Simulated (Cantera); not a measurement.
**Reactions in the system B-Cl-H-N**

Standard-state values (1 bar) from the NASA 1993 polynomials, evaluated with Cantera. Values are per mole of reaction as written; species without (g) are pure solids or liquids, kept so even where they would boil at 1 bar.

BN + 4 HCl(g) ⇌ BCl₃(g) + NH₄Cl

| T (K) | ΔH° (kJ) | ΔS° (J/K) | ΔG° (kJ) | log10 K |
|---|---|---|---|---|
| 523 | -88.5 | -356.4 | 97.9 | -9.78 |
| 548 | -88.1 | -355.6 | 106.8 | -10.18 |
| 573 | -87.6 | -354.7 | 115.7 | -10.55 |
| 598 | -87.0 | -353.8 | 124.5 | -10.88 |
| 623 | -86.4 | -352.8 | 133.4 | -11.18 |
| 648 | -85.8 | -351.8 | 142.2 | -11.46 |
| 673 | -85.1 | -350.7 | 151.0 | -11.72 |
| 698 | -84.3 | -349.6 | 159.7 | -11.95 |
| 723 | -83.5 | -348.5 | 168.4 | -12.17 |
| 748 | -82.6 | -347.3 | 177.1 | -12.37 |
| 773 | -81.7 | -346.1 | 185.8 | -12.56 |

2 B + 3 Cl₂(g) + 2 NH₄Cl ⇌ 8 HCl(g) + 2 BN

```csv
T (K),ΔH° (kJ),ΔS° (J/K),ΔG° (kJ),log10 K
523,-629.0,612.1,-949.1,94.79
548,-629.9,610.5,-964.4,91.92
573,-630.9,608.6,-979.6,89.30
598,-632.0,606.7,-994.8,86.89
623,-633.2,604.7,-1010.0,84.68
648,-634.6,602.6,-1025.0,82.63
673,-636.0,600.4,-1040.1,80.72
698,-637.6,598.1,-1055.1,78.95
723,-639.2,595.8,-1070.0,77.30
748,-641.0,593.4,-1084.8,75.76
773,-642.8,591.0,-1099.7,74.31
```
